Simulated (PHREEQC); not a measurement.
Nickel, zinc or cadmium bath: an equilibrium model

A solution holds 0.037 mol/kgw NiCl2 and 0.016 mol/kgw Na2SO4, at 25 °C. Closed to the air; pH follows from the charge balance.

Computed with PHREEQC (ion-association model, wateq4f.dat).

Question: Give the saturation index SI = log(IAP/K) of Morenosite (NiSO4:7H2O), Mirabilite (Na2SO4:10H2O), Halite (NaCl), Ni(OH)2 (Ni(OH)2), before anything precipitates. Which could form?

Answer: Morenosite -2.14; Mirabilite -4.62; Halite -4.47; Ni(OH)2 -0.85. All of them are undersaturated. (pH 5.98.)

A positive SI says that a solid can form, not how fast.
